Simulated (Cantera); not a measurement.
What does this Cantera script print?

```python
import numpy as np
import cantera as ct

gas_names = """
    O2 SO2
""".split()
cond_names = """
    K(L) K2S(2) K2SO4(b)
""".split()


# ... load() reads the species with a 1 bar reference pressure and builds the phases ...
species = {s.name: s for s in load("nasa_gas.yaml", gas_names) + load("nasa_condensed.yaml", cond_names)}
T = 1075
g = {n: (s.thermo.h(T) - T * s.thermo.s(T)) / (ct.gas_constant * T * np.log(10)) for n, s in species.items()}
valid = cond_names  # the entries whose range holds T


def stable(la, lb):
    # potentials (over RT ln 10) of the two non-metals from log10 p(O2) and log10 p(SO2) in bar
    mu = {}
    mu["O"] = (g["O2"] + la) / 2
    mu["S"] = (g["SO2"] + lb - 2 * mu["O"]) / 1
    cost = {}
    for n in valid:
        c = species[n].composition
        cost[n] = (g[n] - sum(c.get(e, 0) * m for e, m in mu.items())) / c["K"]
    return min(cost, key=cost.get)


results = []
for lb in [0, -1.9, -3.8, -5.6, -7.5, -9.4, -11.2, -13.1, -15]:
    row = [stable(la, lb) for la in [-26, -23.9, -21.8, -19.8, -17.7, -15.6, -13.5, -11.5, -9.4, -7.3, -5.2, -3.2, -1.1, 1]]
    results.append(row)
    print(f"{lb:6.1f}  " + " ".join(f"{valid.index(n):x}" for n in row))
print("key: " + ", ".join(f"{i:x} {n}" for i, n in enumerate(valid)))
```

Output:

```
   0.0  1 1 1 1 1 2 2 2 2 2 2 2 2 2
  -1.9  1 1 1 1 1 2 2 2 2 2 2 2 2 2
  -3.8  1 1 1 1 1 2 2 2 2 2 2 2 2 2
  -5.6  1 1 1 1 1 2 2 2 2 2 2 2 2 2
  -7.5  1 1 1 1 1 2 2 2 2 2 2 2 2 2
  -9.4  1 1 1 1 1 2 2 2 2 2 2 2 2 2
 -11.2  1 1 1 1 1 2 2 2 2 2 2 2 2 2
 -13.1  1 1 1 1 1 2 2 2 2 2 2 2 2 2
 -15.0  1 1 1 1 1 2 2 2 2 2 2 2 2 2
key: 0 K(L), 1 K2S(2), 2 K2SO4(b)
```

Standard-state values (1 bar) from the NASA 1993 polynomials, evaluated with Cantera. Not in the tables: pyrosulfates. Part of the grid cannot be reached: there another gas would pass 10 bar, or a non-metal would condense.
